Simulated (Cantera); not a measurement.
A freely propagating, adiabatic, planar premixed flame of 5.06 % C₂H₆, 16.1 % O₂, 78.9 % N₂, equivalence ratio 1.1, unburnt at 600 K and 54000 Pa; mixture-averaged transport, grid criteria slope 0.08 and curve 0.16, no radiation.

Detailed kinetics in Cantera: GRI-Mech 3.0 (53 species, 325 reactions). Burning velocities carry a grid error of a few per cent, more on coarse grids.

x: mole fraction of selected species; z is measured from the peak of heat release.

```tsv
z (mm)	T (K)	u (m/s)	x C₂H₆	x O₂	x CH₂O	x NO	x CH₃	x CH₂
-1.91	600	1.08	0.0505	0.161	2.03e-7	<1e-8	<1e-8	<1e-8
-1.27	602	1.08	0.0504	0.160	3.07e-6	<1e-8	<1e-8	<1e-8
-0.953	610	1.10	0.0501	0.159	1.93e-5	1.93e-8	5.41e-8	<1e-8
-0.635	660	1.20	0.0488	0.154	0.000170	1.53e-7	1.51e-6	<1e-8
-0.318	?	1.82	?	?	?	?	?	?
-0.159	1343	2.54	0.0163	0.0907	0.00173	4.98e-6	0.00240	8.14e-6
0	1692	3.26	0.00125	0.0502	0.000715	1.04e-5	0.00236	6.52e-5
0.159	1837	3.54	5.83e-6	0.0260	9.07e-5	1.82e-5	0.000210	2.17e-5
0.318	1872	3.60	<1e-8	0.0167	4.80e-6	2.38e-5	9.85e-6	1.38e-6
0.635	1904	3.64	<1e-8	0.0118	1.39e-8	2.83e-5	3.16e-8	<1e-8
1.27	1942	3.70	<1e-8	?	<1e-8	?	<1e-8	<1e-8
2.54	1990	3.78	<1e-8	0.00820	<1e-8	3.76e-5	<1e-8	<1e-8
5.08	2048	3.87	<1e-8	0.00631	<1e-8	4.62e-5	<1e-8	<1e-8
```

Q: Complete the blanks.

A: 
- -0.318, T (K): 982
- -0.318, x C₂H₆: 0.0358
- -0.318, x O₂: 0.126
- -0.318, x CH₂O: 0.00143
- -0.318, x NO: 1.94e-6
- -0.318, x CH₃: 0.000337
- -0.318, x CH₂: 1.60e-7
- 1.27, x O₂: 0.00978
- 1.27, x NO: 3.22e-5
